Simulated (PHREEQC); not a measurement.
Consider water at 30 °C with 100 mmol/kgw FeCl3, 13 mmol/kgw CaCl2 and 1.8 mmol/kgw H2SO4. Closed to the air; pH follows from the charge balance.

All values are PHREEQC results (ion-association model, wateq4f.dat), not measurements.

Problem. Give the saturation index SI = log(IAP/K) of Goethite (FeOOH), Hematite (Fe2O3), Fe(OH)3(a) (Fe(OH)3), Gypsum (CaSO4:2H2O), before anything precipitates. Which could form?

Solution. Goethite +3.96; Hematite +9.96; Fe(OH)3(a) -2.11; Gypsum -2.30. Supersaturated: Goethite, Hematite. (pH 1.83.)
